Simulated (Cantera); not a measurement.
**Reactions in the system N-O-Zr**

Standard-state values (1 bar) from the NASA 1993 polynomials, evaluated with Cantera. Values are per mole of reaction as written; species without (g) are pure solids or liquids, kept so even where they would boil at 1 bar. ZrN: taken at fixed stoichiometry.

ZrO2(g) + NO(g) = ZrN + O3(g)

```
T (K)  ΔH° (kJ)  ΔS° (J/K)  ΔG° (kJ)  log10 K
-----  --------  ---------  --------  -------
923       -20.1     -192.8     157.8    -8.93
973       -19.3     -191.9     167.4    -8.99
1023      -18.3     -191.0     177.0    -9.04
1073      -17.4     -190.1     186.5    -9.08
1123      -16.5     -189.2     196.0    -9.12
1173      -15.6     -188.4     205.5    -9.15
1223      -14.6     -187.7     214.9    -9.18
```

ZrO2(g) + N2(g) = Zr + 2 NO(g)

| T (K) | ΔH° (kJ) | ΔS° (J/K) | ΔG° (kJ) | log10 K | condensed phases |
|---|---|---|---|---|---|
| 923 | 473.3 | 3.3 | 470.3 | -26.61 | Zr(α) |
| 973 | 473.8 | 3.8 | 470.1 | -25.24 | Zr(α) |
| 1023 | 474.3 | 4.3 | 469.9 | -23.99 | Zr(α) |
| 1073 | 474.8 | 4.8 | 469.7 | -22.86 | Zr(α) |
| 1123 | 475.4 | 5.3 | 469.4 | -21.83 | Zr(α) |
| 1173 | 479.8 | 9.2 | 469.0 | -20.88 | Zr(β) |
| 1223 | 480.2 | 9.5 | 468.5 | -20.01 | Zr(β) |

2 O(g) + Zr = ZrO2(g)

```tsv
T (K)	ΔH° (kJ)	ΔS° (J/K)	ΔG° (kJ)	log10 K	condensed phases
923	-795.3	-107.4	-696.2	39.40	Zr(α)
973	-796.1	-108.3	-690.8	37.08	Zr(α)
1023	-796.9	-109.1	-685.3	34.99	Zr(α)
1073	-797.8	-109.9	-679.9	33.10	Zr(α)
1123	-798.7	-110.7	-674.3	31.37	Zr(α)
1173	-803.4	-114.9	-668.6	29.77	Zr(β)
1223	-804.1	-115.5	-662.9	28.31	Zr(β)
```

2 ZrN + O(g) = N2O(g) + 2 Zr

| T (K) | ΔH° (kJ) | ΔS° (J/K) | ΔG° (kJ) | log10 K | condensed phases |
|---|---|---|---|---|---|
| 923 | 553.9 | 42.1 | 515.0 | -29.15 | ZrN(s), Zr(α) |
| 973 | 553.4 | 41.6 | 512.9 | -27.54 | ZrN(s), Zr(α) |
| 1023 | 553.0 | 41.2 | 510.9 | -26.08 | ZrN(s), Zr(α) |
| 1073 | 552.6 | 40.8 | 508.8 | -24.77 | ZrN(s), Zr(α) |
| 1123 | 552.2 | 40.4 | 506.8 | -23.57 | ZrN(s), Zr(α) |
| 1173 | 559.6 | 46.9 | 504.5 | -22.47 | ZrN(s), Zr(β) |
| 1223 | 558.8 | 46.3 | 502.2 | -21.45 | ZrN(s), Zr(β) |
